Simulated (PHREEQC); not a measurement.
Alkaline etch or developer: speciation

Consider water at 20 °C with 1.2e-05 mol KOH, 5.8e-07 mol K2SiO3 and 0.00053 mol Na2CO3 per kg of water. Closed to the air; pH follows from the charge balance.

The numbers come from PHREEQC with the ion-association model, phreeqc.dat.

Q: Give the saturation index SI = log(IAP/K) of Chalcedony (SiO2), Quartz (SiO2), before anything precipitates. Which could form?

A: Chalcedony -3.33; Quartz -2.88. All of them are undersaturated. (pH 10.50.)

A positive SI says that a solid can form, not how fast.
